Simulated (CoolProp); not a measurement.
Vapour-liquid equilibrium of R125 (1) + CF3OCH3 (HFE-143m) (2) at 503 kPa; x and y are mole fractions of (1).

Computed with CoolProp (multi-fluid Helmholtz-energy mixture model, Lemmon 2005 and Akasaka 2012; pair parameters Bell 2016).

Problem. Give the bubble temperature and the first vapour's composition at x = 0.15, 0.35, 0.55. Is there an azeotrope?

Solution. x = 0.15: 14.9 °C, y = 0.268; x = 0.35: 8.0 °C, y = 0.541; x = 0.55: 1.9 °C, y = 0.736. No azeotrope shows between x = 0.05 and 0.95.

Pair parameters are fitted to limited data, so mixtures are less certain than the pure fluids.
